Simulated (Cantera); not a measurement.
Mixture: 8.42 % C₂H₄, 15.8 % O₂, 75.8 % N₂, at 23.0 bar, adiabatic and at constant volume. Ignition delay is the time to a rise of 400 K.

Computed with Cantera and GRI-Mech 3.0 (53 species, 325 reactions). GRI-Mech 3.0 was tuned for natural gas; its chemistry of ethylene as a main component is partial and can be far from experiment. The pressure lies above the range GRI-Mech 3.0 was tuned for (to about 10 atm).

At T0 = 1425 K, what is the delay, and which 8 reactions control it most (d ln τ / d ln k, from doubling and halving each rate constant)?

The delay is 11.9 µs.
```tsv
reaction	d ln τ / d ln k	faster rate
C2H3 + O2 <=> CH2CHO + O	-1.06	shortens it
H + O2 <=> O + OH	-0.94	shortens it
C2H3 + O2 <=> CH2O + HCO	0.88	lengthens it
C2H4 + O <=> CH2CHO + H	-0.64	shortens it
C2H4 + O <=> CH3 + HCO	0.61	lengthens it
H + O2 + N2 <=> HO2 + N2	0.50	lengthens it
C2H4 + H <=> C2H3 + H2	-0.44	shortens it
C2H4 + H (+M) <=> C2H5 (+M)	0.37	lengthens it
```
